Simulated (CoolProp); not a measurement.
CF3OCH3 (HFE-143m) along the isobar 1790 kPa: density (kg/m³) from the reference equation and from simpler models built on Tc = 377.9 K, pc = 3645 kPa, ω = 0.289; each cubic takes its own stable root.

Computed with CoolProp (reference Helmholtz-energy equation of state, Akasaka 2012).

```tsv
T (K)	phase	reference
278.2	liquid	1161
288.3	liquid	1130
298.5	liquid	1098
308.6	liquid	1063
318.7	liquid	1025
328.8	liquid	982.7
339	liquid	932.6
349.1	gas	88.66
359.2	gas	81.28
369.4	gas	75.68
379.5	gas	71.24
389.6	gas	67.53
399.7	gas	64.36
409.9	gas	61.56
420	gas	59.11
```

Q: How far does each simpler model (van der Waals, Soave-Redlich-Kwong, Peng-Robinson) lie from the reference over these 15 states: mean and median of the absolute difference, and the worst?

A: 
- van der Waals: mean 29.4 %, median 11.1 %, worst -91.0 % at 339 K and 1790 kPa
- Soave-Redlich-Kwong: mean 9.3 %, median 4.1 %, worst -20.4 % at 339 K and 1790 kPa
- Peng-Robinson: mean 3.4 %, median 1.5 %, worst -9.8 % at 339 K and 1790 kPa

At some of these states van der Waals gives the other phase, because its saturation line lies elsewhere.
